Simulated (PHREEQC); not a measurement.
Make-up at 45 °C: 0.00026 mol/kgw CuSO4 and 0.0028 mol/kgw H3BO3. Closed to the air; pH follows from the charge balance.

Model: ion-association model, wateq4f.dat, run in PHREEQC.

Task: Give the saturation index SI = log(IAP/K) of Cu(OH)2 (Cu(OH)2), Tenorite (CuO), before anything precipitates. Which could form?

Result: Cu(OH)2 -0.75; Tenorite +0.27. Supersaturated: Tenorite. (pH 5.43.)

Constants without temperature data keep their 25 °C values here.

A positive SI says that a solid can form, not how fast.
